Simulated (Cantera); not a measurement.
Input: 1 mol Si, 3.9 mol Br2, 1 mol H2, at 3.90 Pa.

These are equilibrium values from Cantera (NASA tables, ideal gas, pure condensed phases), not measurements of a reactor. Candidate condensed phases: Br2, Si; 19 gas species. The tables' values for SiBr3 are old estimates; treat these amounts as uncertain. Kinetics and transport are ignored.

x: gas mole fraction; nothing condenses.

| T (°C) | x Br | x HBr | x SiBr4 | x Br2 | x SiBr2 | x SiBr3 |
|---|---|---|---|---|---|---|
| 252 | 1.10e-5 | 0.513 | 0.256 | 0.231 | <1e-12 | <1e-12 |
| 352 | 0.000387 | 0.513 | 0.256 | 0.231 | <1e-12 | <1e-12 |
| 452 | 0.00509 | 0.512 | 0.256 | 0.228 | <1e-12 | 2.05e-10 |
| 552 | 0.0347 | 0.504 | 0.252 | 0.209 | 2.01e-12 | 2.01e-8 |
| 652 | 0.136 | 0.478 | 0.239 | 0.147 | 1.23e-9 | 8.01e-7 |
| 752 | [?] | 0.439 | 0.220 | [?] | [?] | 2.11e-5 |
| 852 | 0.358 | 0.421 | 0.210 | 0.0110 | 0.000110 | 0.000471 |
| 952 | [?] | 0.404 | [?] | [?] | [?] | 0.00627 |
| 1052 | 0.521 | 0.317 | 0.0378 | 0.000968 | 0.111 | 0.0106 |

### Question
Some entries are withheld; supply them.

### Answer

- 752, x Br: 0.286
- 752, x Br2: 0.0547
- 752, x SiBr2: 4.15e-7
- 952, x Br: 0.392
- 952, x SiBr4: 0.183
- 952, x Br2: 0.00237
- 952, x SiBr2: 0.0129
